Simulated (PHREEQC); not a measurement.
PHREEQC input (ion-association model, phreeqc.dat):

```
SOLUTION 1
  temp 89
  units mol/kgw
  pH 7 charge
  F 0.05636
  N(-3) 0.00026
  Si 0.00064
  P 0.003
END
```

Output:

```
Initial solution 1.

-----------------------------Solution composition------------------------------

	Elements           Molality       Moles

	F                 5.636e-02   5.636e-02
	N(-3)             2.600e-04   2.600e-04
	P                 3.000e-03   3.000e-03
	Si                6.400e-04   6.400e-04

----------------------------Description of solution----------------------------

                                       pH  =   2.334      Charge balance
                                       pe  =   4.000
    Specific Conductance (µS/cm,  89°C)  = 5105
                        Density (g/cm³)  =   0.96657
                               Volume (L)  =   1.03607
                        Activity of water  =   0.999
                 Ionic strength (mol/kgw)  =   5.934e-03
                       Mass of water (kg)  =   1.000e+00
                 Total alkalinity (eq/kg)  =  -5.910e-02
                       Temperature (°C)  =  89.00
                  Electrical balance (eq)  =  -4.203e-12
 Percent error, 100*(Cat-|An|)/(Cat+|An|)  =  -0.00
                               Iterations  =   8
                                  Total H  = 1.110760e+02
                                  Total O  = 5.551822e+01

----------------------------Distribution of species----------------------------

                                               Log       Log       Log    mole V
   Species          Molality    Activity  Molality  Activity     Gamma  cm³/mol

   H+              5.036e-03   4.631e-03    -2.298    -2.334    -0.036      0.00
   OH-             8.968e-11   8.156e-11   -10.047   -10.089    -0.041     -5.06
   H2O             5.551e+01   9.990e-01     1.744    -0.000     0.000     18.65
F             5.636e-02
   HF              4.945e-02   4.951e-02    -1.306    -1.305     0.001     14.02
   F-              2.184e-03   1.986e-03    -2.661    -2.702    -0.041     -3.15
   SiF6-2          6.387e-04   4.428e-04    -3.195    -3.354    -0.159     41.53
   HF2-            4.486e-04   4.085e-04    -3.348    -3.389    -0.041     22.06
H(0)          1.794e-16
   H2              8.971e-17   8.984e-17   -16.047   -16.047     0.001     28.57
N(-3)         2.600e-04
   NH4+            2.600e-04   2.359e-04    -3.585    -3.627    -0.042     17.70
   NH3             1.161e-09   1.162e-09    -8.935    -8.935     0.001     24.01
O(0)          0.000e+00
   O2              0.000e+00   0.000e+00   -43.284   -43.284     0.001     33.50
P             3.000e-03
   H3PO4           1.615e-03   1.617e-03    -2.792    -2.791     0.001     49.22
   H2PO4-          1.385e-03   1.265e-03    -2.858    -2.898    -0.039     30.95
   HPO4-2          3.287e-08   2.279e-08    -7.483    -7.642    -0.159      1.91
   PO4-3           1.478e-17   6.359e-18   -16.830   -17.197    -0.366    -32.27
Si            6.400e-04
   SiF6-2          6.387e-04   4.428e-04    -3.195    -3.354    -0.159     41.53
   H4SiO4          1.315e-06   1.317e-06    -5.881    -5.880     0.001     49.11
   H3SiO4-         2.118e-13   1.928e-13   -12.674   -12.715    -0.041     27.03
   H2SiO4-2        7.103e-23   4.942e-23   -22.149   -22.306    -0.158     (0)

------------------------------Saturation indices-------------------------------

  Phase               SI** log IAP   log K(362 K,   1 atm)

  Chalcedony       -2.94     -5.88   -2.94  SiO2
  H2(g)           -12.93    -16.05   -3.12  H2
  H2O(g)           -0.18     -0.00    0.18  H2O
  NH3(g)           -9.67     -8.93    0.74  NH3
  O2(g)           -40.17    -43.28   -3.11  O2
  Quartz           -2.67     -5.88   -3.20  SiO2
  SiO2(a)          -3.60     -5.88   -2.28  SiO2

**For a gas, SI = log10(fugacity). Fugacity = pressure * phi / 1 atm.
  For ideal gases, phi = 1.
```

This is a speciation only: nothing precipitates in the calculation. Constants without temperature data keep their 25 °C values here. SiF6-2 is the database's only silicon fluoride. Rows of some solids may be left out of the saturation table. The pe isn't typed and stays at its default of 4, so the indices of metals, sulfur and redox gases mean little. The printed conductance leaves out ions that have no diffusion coefficient in the database. Solids whose constants lack an enthalpy keep their 25 °C log K in the table.
